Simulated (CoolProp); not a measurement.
R1234yf at 318.06 K and 2.76 MPa flows at 23 m/s in a round tube of 2 mm bore and 1.5 µm roughness, fully developed (64/Re and Nu = 3.66 if laminar; Colebrook and Gnielinski if turbulent). Each further row changes one setting.

The numbers come from the reference Helmholtz-energy equation of state, Lemmon 2022 in CoolProp.

```json
[
 {"case": "as stated", "Reynolds number": "395000", "Darcy friction factor": "0.0192", "pressure drop (Pa/m)": "2620000", "heat-transfer coefficient (W/(m² K))": "50100", "mass flow (kg/h)": "268"},
 {"case": "velocity 46 m/s", "Reynolds number": "791000", "Darcy friction factor": "0.0188", "pressure drop (Pa/m)": "1.03e7", "heat-transfer coefficient (W/(m² K))": "98500", "mass flow (kg/h)": "536"},
 {"case": "diameter 4 mm", "Reynolds number": "791000", "Darcy friction factor": "0.0164", "pressure drop (Pa/m)": "1120000", "heat-transfer coefficient (W/(m² K))": "44200", "mass flow (kg/h)": "1070"}
]
```

Viscosity comes from a separate model (Bell 2016), an estimate that may be off by 10 % or more. Thermal conductivity comes from a separate model (Perkins 2011).
